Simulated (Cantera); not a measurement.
## Stirred combustor or abatement burner

A perfectly stirred reactor is fed with 2.40 % C2H6, 20.5 % O2, 77.1 % N2, equivalence ratio 0.41, at 0.296 atm; it is adiabatic with a 425 K inlet, and is followed from long to short residence time, starting on the burning branch (τ in s: 0.12, 0.04, 0.013, 0.0042, 0.0014, 0.00044, 0.00014, 4.7e-05, 1.5e-05).

Detailed kinetics in Cantera: GRI-Mech 3.0 (53 species, 325 reactions).

| τ (s) | T (K) | x C2H6 | x O2 | x NO | x N2O | x H2 | x HCN |
|---|---|---|---|---|---|---|---|
| 0.12 | 1411 | 5.76e-6 | 0.120 | 9.54e-7 | 3.23e-7 | 0.000107 | 2.86e-10 |
| 0.040 | 1400 | 1.18e-5 | 0.120 | 6.98e-7 | 2.56e-7 | 0.000208 | 4.81e-10 |
| 0.013 | 1377 | 2.61e-5 | 0.121 | 5.60e-7 | 1.88e-7 | 0.000406 | 1.19e-9 |
| 0.0042 | 1327 | 7.46e-5 | 0.123 | 3.42e-7 | 1.15e-7 | 0.000830 | 3.44e-9 |
| 0.0014 | 425 | 0.0240 | 0.205 | <1e-12 | <1e-12 | <1e-12 | <1e-12 |
| 0.00044 | 425 | 0.0240 | 0.205 | <1e-12 | <1e-12 | <1e-12 | <1e-12 |
| 0.00014 | 425 | 0.0240 | 0.205 | <1e-12 | <1e-12 | <1e-12 | <1e-12 |
| 4.7e-5 | 425 | 0.0240 | 0.205 | <1e-12 | <1e-12 | <1e-12 | <1e-12 |
| 1.5e-5 | 425 | 0.0240 | 0.205 | <1e-12 | <1e-12 | <1e-12 | <1e-12 |
x: mole fraction; the columns are a selection and need not sum to one.
